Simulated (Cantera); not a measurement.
## Gas-phase reforming

An isothermal, constant-pressure homogeneous reactor starts with 49.7 % CH₄, 49.7 % CO₂, 0.695 % N₂, at 2175 K and 1500000 Pa.

Computed with Cantera and GRI-Mech 3.0 (53 species, 325 reactions). The pressure lies above the range GRI-Mech 3.0 was tuned for (to about 10 atm).

| t (s) | x CH₄ | x CO₂ | x HCO | x CH₂ | x OH | x CH₂O | x HO₂ |
|---|---|---|---|---|---|---|---|
| 2.00e-5 | 0.0895 | 0.245 | 1.01e-6 | 1.01e-5 | 4.14e-5 | 5.80e-5 | 1.59e-10 |
| 5.79e-5 | 0.0336 | 0.113 | 9.05e-7 | 8.61e-6 | 6.88e-5 | 3.05e-5 | 1.66e-10 |
| 0.000168 | 0.0183 | 0.0498 | 1.01e-6 | 6.17e-6 | 6.64e-5 | 1.47e-5 | 1.11e-10 |
| 0.000485 | 0.0143 | 0.0307 | 1.17e-6 | 3.25e-6 | 4.06e-5 | 5.96e-6 | 3.79e-11 |
| 0.00140 | 0.00963 | 0.0163 | 1.35e-6 | 1.46e-6 | 2.09e-5 | 2.50e-6 | 9.49e-12 |
| 0.00406 | 0.00558 | 0.00735 | 1.50e-6 | 6.32e-7 | 9.28e-6 | 1.61e-6 | 1.85e-12 |
| 0.0118 | 0.00301 | 0.00294 | 1.59e-6 | 2.90e-7 | 3.68e-6 | 1.47e-6 | <1e-12 |
| 0.0340 | 0.00160 | 0.00109 | 1.62e-6 | 1.45e-7 | 1.36e-6 | 1.48e-6 | <1e-12 |
| 0.0985 | 0.000857 | 0.000395 | 1.64e-6 | 7.62e-8 | 4.94e-7 | 1.49e-6 | <1e-12 |
| 0.285 | 0.000488 | 0.000165 | 1.64e-6 | 4.32e-8 | 2.07e-7 | 1.49e-6 | <1e-12 |
| 0.825 | 0.000379 | 0.000114 | 1.64e-6 | 3.35e-8 | 1.43e-7 | 1.49e-6 | <1e-12 |
| 2.39 | 0.000372 | 0.000112 | 1.64e-6 | 3.29e-8 | 1.41e-7 | 1.49e-6 | <1e-12 |
| 6.91 | 0.000370 | 0.000113 | 1.64e-6 | 3.27e-8 | 1.42e-7 | 1.49e-6 | <1e-12 |
| 20.0 | 0.000362 | 0.000116 | 1.64e-6 | 3.20e-8 | 1.45e-7 | 1.49e-6 | <1e-12 |
x: mole fraction; the columns are a selection and need not sum to one.

Equilibrium at this temperature and pressure: CH₄ 0.000300, CO₂ 0.000149, HCO 1.64e-6, CH₂ 2.66e-8, OH 1.87e-7, CH₂O 1.49e-6, HO₂ <1e-12 (gas phase only).
